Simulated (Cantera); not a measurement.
A perfectly stirred reactor is fed with C2H6 : O2 : N2 = 0.011 : 0.0064 : 1 (molar parts), at 1000000 Pa; it is held at 923 K, and followed from long to short residence time.

Detailed kinetics in Cantera: GRI-Mech 3.0 (53 species, 325 reactions). GRI-Mech 3.0 stops at C3 and has no aromatics, soot or wall deposition, so with more carbon than oxygen in the feed, carbon stays in small species such as C2H2 where larger ones or solid carbon would form.

x: mole fraction; the columns are a selection and need not sum to one.

```tsv
τ (s)	x C2H6	x O2	x CH3	x CH2O	x CO	x C2H4
1.4	0.00369	0.000145	1.19e-7	0.000150	0.00323	0.00429
0.85	0.00387	0.000196	1.39e-7	0.000175	0.00319	0.00425
0.50	0.00407	[?]	1.57e-7	0.000198	0.00308	0.00423
0.29	0.00428	0.000408	1.65e-7	0.000213	0.00285	0.00426
0.17	0.00453	[?]	[?]	0.000203	[?]	0.00435
0.099	0.0108	0.00629	1.54e-10	5.07e-9	4.26e-11	1.72e-7
0.058	0.0108	0.00629	1.58e-10	1.99e-9	7.27e-12	6.50e-8
0.034	0.0108	0.00629	1.60e-10	7.80e-10	1.32e-12	2.99e-8
0.020	0.0108	0.00629	1.61e-10	3.16e-10	<1e-12	1.57e-8
0.012	0.0108	0.00629	1.61e-10	1.38e-10	<1e-12	8.92e-9
0.0068	0.0108	0.00629	1.59e-10	5.82e-11	<1e-12	4.87e-9
```

### Question
Some entries are withheld; supply them.

### Answer

- 0.50, x O2: 0.000276
- 0.17, x O2: 0.000665
- 0.17, x CH3: 1.43e-7
- 0.17, x CO: 0.00246
